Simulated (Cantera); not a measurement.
Mixture: C₂H₄ : O₂ : N₂ = 1 : 1.5 : 5.64 (molar parts), at 1.00 bar, adiabatic and at constant pressure. Ignition delay is the time to a rise of 400 K.

Detailed kinetics in Cantera: GRI-Mech 3.0 (53 species, 325 reactions). GRI-Mech 3.0 was tuned for natural gas; its chemistry of ethylene as a main component is partial and can be far from experiment. Where the delays flatten at high temperature, the 400 K rule measures the pace of heat release, not the induction time.

Task: What does this change do: constant volume in place of constant pressure?

Result: 
```
quantity                                               before      after
--------------------------------------------------  ---------  ---------
delay at 1275 K                                      0.140 ms   0.137 ms
delay at 1425 K                                       39.4 µs    37.5 µs
delay at 1575 K                                       20.2 µs    18.8 µs
delay at 1725 K                                       12.7 µs    11.6 µs
apparent activation energy between 1650 and 1800 K  67 kJ/mol  70 kJ/mol
```
